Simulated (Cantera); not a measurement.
A perfectly stirred reactor is fed with 3.70 % C₃H₈, 12.3 % O₂, 84.0 % N₂, at 1.01 bar; it is adiabatic with a 375 K inlet, and is followed from long to short residence time, starting on the burning branch (τ in s: 0.15, 0.074, 0.038, 0.02, 0.01, 0.0051, 0.0026, 0.0013, 0.00069, 0.00035, 0.00018, 9.2e-05).

Model: GRI-Mech 3.0 (53 species, 325 reactions), integrated in Cantera. GRI-Mech 3.0 was tuned for natural gas; its chemistry of propane as a main component is partial and can be far from experiment.

x: mole fraction; the columns are a selection and need not sum to one.

```tsv
τ (s)	T (K)	x C₃H₈	x O₂	x C₂H	x CO₂	x CH₂CO	x H₂O₂
0.15	1537	1.50e-5	0.00151	2.11e-8	0.0406	6.33e-5	7.89e-9
0.074	1526	___	___	___	0.0388	___	___
0.038	1510	4.69e-5	0.00347	2.77e-8	0.0364	0.000104	2.38e-8
0.020	1485	8.60e-5	0.00543	2.56e-8	0.0330	0.000143	4.47e-8
0.010	1412	0.000241	0.0114	1.07e-8	0.0256	0.000301	1.68e-7
0.0051	375	0.0370	0.123	<1e-12	<1e-12	<1e-12	<1e-12
0.0026	375	0.0370	0.123	<1e-12	<1e-12	<1e-12	<1e-12
0.0013	375	0.0370	0.123	<1e-12	<1e-12	<1e-12	<1e-12
0.00069	375	0.0370	0.123	<1e-12	<1e-12	<1e-12	<1e-12
0.00035	375	0.0370	0.123	<1e-12	<1e-12	<1e-12	<1e-12
0.00018	375	0.0370	0.123	<1e-12	<1e-12	<1e-12	<1e-12
9.2e-5	375	0.0370	0.123	<1e-12	<1e-12	<1e-12	<1e-12
```

### Question
Some entries are withheld; supply them.

### Answer

- 0.074, x C₃H₈: 2.67e-5
- 0.074, x O₂: 0.00229
- 0.074, x C₂H: 2.54e-8
- 0.074, x CH₂CO: 8.12e-5
- 0.074, x H₂O₂: 1.37e-8
